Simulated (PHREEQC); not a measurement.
A solution holds 10.5 mmol/kgw HF, 0.23 mmol/kgw CuSO4 and 49 mmol/kgw MnSO4, at 25 °C. Closed to the air; pH follows from the charge balance.

All values are PHREEQC results (ion-association model, wateq4f.dat), not measurements.

Task: Give the saturation index SI = log(IAP/K) of CuF2:2H2O (CuF2:2H2O), Chalcanthite (CuSO4:5H2O), before anything precipitates. Which could form?

Result: CuF2:2H2O -4.90; Chalcanthite -3.68. All of them are undersaturated. (pH 2.80.)

A positive SI says that a solid can form, not how fast.
